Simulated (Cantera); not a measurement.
**Reactions in the system Cs-H-N-O**

Source: NASA polynomial tables (part measured, part estimated), evaluated in Cantera. Values are per mole of reaction as written; species without (g) are pure solids or liquids, kept so even where they would boil at 1 bar.

N2O(g) + 6 CsOH → 3 H2O(g) + 2 NO2(g) + 6 Cs(g)

```
T (K)  ΔH° (kJ)  ΔS° (J/K)  ΔG° (kJ)  log10 K
-----  --------  ---------  --------  -------
823      2043.8      949.5    1262.4   -80.12
923      2024.1      926.9    1168.6   -66.13
1023     2005.0      907.2    1076.9   -54.99
1123     1986.2      889.7     987.1   -45.91
1223     1967.9      874.0     898.9   -38.39
1323     1949.9      859.9     812.2   -32.07
1423     1932.2      847.0     726.9   -26.68
1523     1914.9      835.3     642.8   -22.05
```
